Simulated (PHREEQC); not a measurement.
Predominance of Si at 25 °C: total Si 0.0002 mol/kgw, in an inert sodium salt; pH is set by adding NaOH or an inert acid, and the ionic strength runs from 0.10 to 0.55 mol/kgw over the map. No CO2 enters from the air. The second axis is log10 of total F in mol/kgw; Si is present as Si, under 0.21 atm of O2. Only these solids could form: Quartz.  Each point names the form that holds most of the Si.

Equilibrium calculation in PHREEQC: ion-association model, wateq4f.dat.

```
log total F | pH from 4 to 13 in steps of 0.56
    -1 | 5  5  5  5  4  4  4  4  4  1  2  2  2  2  2  2  3
  -1.5 | 5  5  5  4  4  4  4  4  1  1  1  2  2  2  2  2  3
    -2 | 5  1  1  1  1  1  1  1  1  1  1  2  2  2  2  2  3
  -2.5 | 1  1  1  1  1  1  1  1  1  1  1  2  2  2  2  2  3
    -3 | 1  1  1  1  1  1  1  1  1  1  1  2  2  2  2  2  3
  -3.5 | 1  1  1  1  1  1  1  1  1  1  1  2  2  2  2  2  3
    -4 | 1  1  1  1  1  1  1  1  1  1  1  2  2  2  2  2  3
  -4.5 | 1  1  1  1  1  1  1  1  1  1  1  2  2  2  2  2  3
    -5 | 1  1  1  1  1  1  1  1  1  1  1  2  2  2  2  2  3
  -5.5 | 1  1  1  1  1  1  1  1  1  1  1  2  2  2  2  2  3
    -6 | 1  1  1  1  1  1  1  1  1  1  1  2  2  2  2  2  3
  -6.5 | 1  1  1  1  1  1  1  1  1  1  1  2  2  2  2  2  3
    -7 | 1  1  1  1  1  1  1  1  1  1  1  2  2  2  2  2  3
```

Key: 1 = H4SiO4 (aq), 2 = H3SiO4-, 3 = H2SiO4-2, 4 = Quartz (solid), 5 = SiF6-2.

Phases and species missing from the database can't appear, and slow reactions may keep a real system off this map. SiF6-2 is the database's only silicon fluoride.
